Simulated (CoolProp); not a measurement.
The fluid at 298.15 K and 0.972 MPa flows at 14 m/s in a round tube of 4.6 mm bore and 15 µm roughness, fully developed (64/Re and Nu = 3.66 if laminar; Colebrook and Gnielinski if turbulent). The same conditions are run with several fluids, on thermodynamics alone (safety and materials aside).

The numbers come from the reference Helmholtz-energy equation of state of each fluid (benzene: Thol 2012; R1234yf: Lemmon 2022; R236FA: Pan 2012; R11: Jacobsen 1992; R134a: Tillner-Roth 1994) in CoolProp.

```
fluid    Reynolds number  Darcy friction factor  pressure drop (Pa/m)  heat-transfer coefficient (W/(m² K))  mass flow (kg/h)
-------  ---------------  ---------------------  --------------------  ------------------------------------  ----------------
benzene            92800                 0.0281                524000                                   [?]               732
R1234yf           482000                 0.0271                631000                                 38600               916
R236FA            303000                 0.0272                790000                                   [?]               [?]
R11                  [?]                 0.0274                   [?]                                 27500              1240
R134a             397000                 0.0271                   [?]                                 41900              1010
```

Q: Some entries are withheld; supply them.

A: 
- benzene, heat-transfer coefficient (W/(m² K)): 23700
- R236FA, heat-transfer coefficient (W/(m² K)): 33500
- R236FA, mass flow (kg/h): 1140
- R11, Reynolds number: 218000
- R11, pressure drop (Pa/m): 862000
- R134a, pressure drop (Pa/m): 698000

Transport values come from each fluid's own correlations; those of R1234yf, R236FA, R11, R134a are estimates that may be off by 10 % or more.
